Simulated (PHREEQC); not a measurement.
Make-up at 20 °C: 17 mmol/kgw KH2PO4 and 110 mmol/kgw HF. It is in equilibrium with CO2 at log p = -1 (atm). Otherwise closed; pH follows from the charge balance.

Equilibrium calculation in PHREEQC: ion-association model, phreeqc.dat.

```
Property                   Value
----------------  --------------
pH                          2.17
ionic strength    0.0247 mol/kgw
total alkalinity     -110 meq/kg
```

```tsv
species	molality	activity	log γ
HF	0.0909	0.0914	0.002
K+	0.0170	0.0146	-0.067
F-	0.0115	0.00982	-0.067
H2PO4-	0.00939	0.00814	-0.062
H+	0.00769	0.00679	-0.054
H3PO4	0.00761	0.00765	0.002
CO2	0.00389	0.00391	0.002
HF2-	0.00383	0.00330	-0.065
HCO3-	2.76e-7	2.39e-7	-0.062
(CO2)2	2.36e-7	2.37e-7	0.002
HPO4-2	1.29e-7	7.24e-8	-0.253
KHPO4-	2.37e-9	2.06e-9	-0.062
```

No solid was allowed to form.
